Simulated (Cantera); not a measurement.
## Reactions in the system Cr-H-N-O

Cantera with NASA thermochemical tables; ideal gases at 1 bar, condensed phases pure. Values are per mole of reaction as written; species without (g) are pure solids or liquids, kept so even where they would boil at 1 bar.

5 Cr₂N + 3 H₂O₂(g) → 3 NO₂(g) + 2 NH₃(g) + 10 Cr

```
T (K)  ΔH° (kJ)  ΔS° (J/K)  ΔG° (kJ)  log10 K
-----  --------  ---------  --------  -------
1375      996.0      239.0     667.3   -25.35
1425      994.7      238.1     655.4   -24.02
1475      993.6      237.4     643.5   -22.79
1525      992.8      236.8     631.7   -21.64
1575      992.1      236.4     619.8   -20.56
1625      991.7      236.1     608.0   -19.54
```

7 H₂O₂(g) + 2 Cr₂N → 7 H₂O(g) + N₂O(g) + 2 Cr₂O₃

```
T (K)  ΔH° (kJ)  ΔS° (J/K)  ΔG° (kJ)  log10 K
-----  --------  ---------  --------  -------
1375    -2678.5      -53.9   -2604.3    98.93
1425    -2680.2      -55.2   -2601.6    95.36
1475    -2682.1      -56.5   -2598.8    92.03
1525    -2684.0      -57.7   -2596.0    88.92
1575    -2686.1      -59.1   -2593.1    86.00
1625    -2688.2      -60.4   -2590.1    83.25
```
